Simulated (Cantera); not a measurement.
Cantera run:

```python
import numpy as np
import cantera as ct

gas_names = """
    C CCL CCL2 CCL3 CCL4 CH CHCL CHCL3 CH2 CH2CL2 CH3 CH3CL CH4 C2 C2CL2 C2CL4 C2CL6 C2H C2HCL
    C2H2,acetylene C2H2,vinylidene C2H3,vinyl C2H4 C2H5 C2H6 C3 C3H3,propargyl C3H4,allene C3H4,propyne
    C3H4,cyclo- C3H5,allyl C3H6,propylene C3H6,cyclo- C3H7,n-propyl C3H7,i-propyl C3H8 C4 C4H2
    C4H4,1,3-cyclo- C4H6,butadiene C4H6,2-butyne C4H6,cyclo- C4H8,1-butene C4H8,cis2-buten
    C4H8,tr2-butene C4H8,isobutene C4H8,cyclo- C4H9,n-butyl C4H9,i-butyl C4H9,s-butyl C4H9,t-butyl
    C4H10,isobutane C4H10,n-butane C5 C5H6,1,3cyclo- C5H8,cyclo- C5H10,1-pentene C5H10,cyclo-
    C5H11,pentyl C5H11,t-pentyl C5H12,n-pentane C5H12,i-pentane CH3C(CH3)2CH3 C6H2 C6H5,phenyl C6H6
    C6H10,cyclo- C6H12,1-hexene C6H12,cyclo- C6H13,n-hexyl C7H7,benzyl C7H8 C7H14,1-heptene
    C7H15,n-heptyl C7H16,n-heptane C8H8,styrene C8H10,ethylbenz C8H16,1-octene C8H17,n-octyl
    C8H18,isooctane C8H18,n-octane C9H19,n-nonyl C10H8,naphthale C10H21,n-decyl C12H9,o-bipheny
    C12H10,bipheny CL CL2 H HCL H2 Si SiC SiC2 SiC4H12 SiCL SiCL2 SiCL3 SiCL4 SiH SiHCL3 SiH2 SiH2CL2
    SiH3 SiH3CL SiH4 Si2 Si2C Si3
""".split()
cond_names = """
    C(gr) C6H6(L) C7H8(L) C8H18(L),n-octa Si(cr) Si(L) SiC(b)
""".split()


def load(file, names, dense=False):
    # The tables refer to 1 bar. Condensed volumes are neglected.
    table = {s.name: s for s in ct.Species.list_from_file(file)}
    out = []
    for n in names:
        d = dict(table[n].input_data)
        d["thermo"] = dict(d["thermo"], **{"reference-pressure": 1e5})
        if dense:
            d["equation-of-state"] = {"model": "constant-volume", "density": "1e6 g/cm^3"}
        out.append(ct.Species.from_dict(d))
    return out


gas = ct.Solution(thermo="ideal-gas", species=load("nasa_gas.yaml", gas_names))
cond = {s.name: ct.Solution(thermo="fixed-stoichiometry", species=[s], name=s.name)
        for s in load("nasa_condensed.yaml", cond_names, dense=True)}
atoms = {
    'CH3SiH3': {'C': 1, 'H': 6, 'Si': 1},
    'HCl': {'H': 1, 'CL': 1},
    'H2': {'H': 2},
}
top_T = {'C(gr)': 4500, 'SiC(b)': 3050}  # K; cautious upper limits of use, not melting points


def equilibrate(T, P, feed):
    n = {}
    for name, mol in feed.items():
        for a, k in atoms[name].items():
            n[a] = n.get(a, 0.0) + k * mol
    gas.TPX = T, P, n
    mass = sum(n.values()) * gas.mean_molecular_weight
    gas.equilibrate("TP")
    valid = [c for c in cond.values() if c.min_temp <= T <= top_T.get(c.name, c.max_temp)]
    mix = ct.Mixture([(gas, mass / gas.mean_molecular_weight)] + [(c, 0.0) for c in valid])
    mix.T, mix.P = T, P
    mix.equilibrate("TP", solver="vcs", rtol=1e-11, max_steps=5000)
    return mix


results = []
feed = {'CH3SiH3': 1, 'HCl': 1.2, 'H2': 62}  # mol
P = 860  # Pa
for T in [1423, 1523, 1623, 1723, 1823, 1923, 2023, 2123]:
    mix = equilibrate(T, P, feed)
    results.append((T, P, feed, dict(zip(mix.species_names, mix.species_moles))))
    x = sorted(zip(gas.X, gas.species_names), reverse=True)
    print(f"T = {T:g} K  P = {P:g} Pa  gas = {mix.phase_moles(0):.4g} mol")
    print("   x: " + "  ".join(f"{s} {v:.3e}" for v, s in x if v > 1e-06))
    print("   condensed (mol): " + ("  ".join(f"{mix.phase(i).name} {mix.phase_moles(i):.4g}"
          for i in range(1, mix.n_phases) if mix.phase_moles(i) > 1e-12) or "none"))
```

It prints:

```
T = 1423 K  P = 860 Pa  gas = 66.2 mol
   x: H2 9.818e-01  HCL 1.810e-02  H 7.097e-05  SiCL2 1.346e-05  CH4 1.251e-05  CL 1.072e-06
   condensed (mol): SiC(b) 0.9991
T = 1523 K  P = 860 Pa  gas = 66.21 mol
   x: H2 9.816e-01  HCL 1.809e-02  H 2.469e-04  SiCL2 1.643e-05  CH4 1.007e-05  CL 3.651e-06  C2H2,acetylene 3.232e-06
   condensed (mol): SiC(b) 0.9989
T = 1623 K  P = 860 Pa  gas = 66.22 mol
   x: H2 9.811e-01  HCL 1.806e-02  H 7.383e-04  SiCL2 2.495e-05  CL 1.070e-05  C2H2,acetylene 9.587e-06  CH4 6.500e-06
   condensed (mol): SiC(b) 0.9983
T = 1723 K  P = 860 Pa  gas = 66.27 mol
   x: H2 9.800e-01  HCL 1.800e-02  H 1.947e-03  SiCL2 3.948e-05  CL 2.770e-05  C2H2,acetylene 2.067e-05  CH4 4.011e-06  Si 3.948e-06
   condensed (mol): SiC(b) 0.997
T = 1823 K  P = 860 Pa  gas = 66.36 mol
   x: H2 9.773e-01  HCL 1.790e-02  H 4.619e-03  CL 6.455e-05  SiCL2 5.594e-05  C2H2,acetylene 4.550e-05  Si 2.926e-05  SiCL 3.719e-06  SiH 2.867e-06  CH4 2.751e-06  SiH2 1.954e-06
   condensed (mol): SiC(b) 0.9937
T = 1923 K  P = 860 Pa  gas = 66.55 mol
   x: H2 9.717e-01  HCL 1.775e-02  H 1.001e-02  Si 1.523e-04  CL 1.376e-04  C2H2,acetylene 1.224e-04  SiCL2 6.579e-05  SiH 1.139e-05  SiCL 1.111e-05  SiH2 5.048e-06  Si2C 2.972e-06  CH4 2.254e-06  SiC2 1.209e-06
   condensed (mol): SiC(b) 0.9832
T = 2023 K  P = 860 Pa  gas = 66.92 mol
   x: H2 9.610e-01  H 2.008e-02  HCL 1.750e-02  Si 5.998e-04  C2H2,acetylene 3.715e-04  CL 2.715e-04  SiCL2 6.735e-05  SiH 3.507e-05  SiCL 2.645e-05  Si2C 1.810e-05  SiC2 1.195e-05  SiH2 1.053e-05  CH4 2.088e-06
   condensed (mol): SiC(b) 0.9472
T = 2123 K  P = 860 Pa  gas = 67.64 mol
   x: H2 9.414e-01  H 3.754e-02  HCL 1.706e-02  Si 1.981e-03  C2H2,acetylene 1.099e-03  CL 4.991e-04  SiC2 9.901e-05  SiH 9.213e-05  Si2C 8.835e-05  SiCL2 6.468e-05  SiCL 5.492e-05  SiH2 1.935e-05  Si2 2.717e-06  CH4 1.999e-06  CH3 1.548e-06  C2H 1.215e-06
   condensed (mol): SiC(b) 0.8313
```

Cantera equilibrium calculation (NASA polynomials, part measured and part estimated; ideal gas, pure solids and liquids). The feed counts by its element totals alone. The tables' values for SiCl are old estimates; treat these amounts as uncertain. Gases not in the tables: Si2H6 and higher silanes.
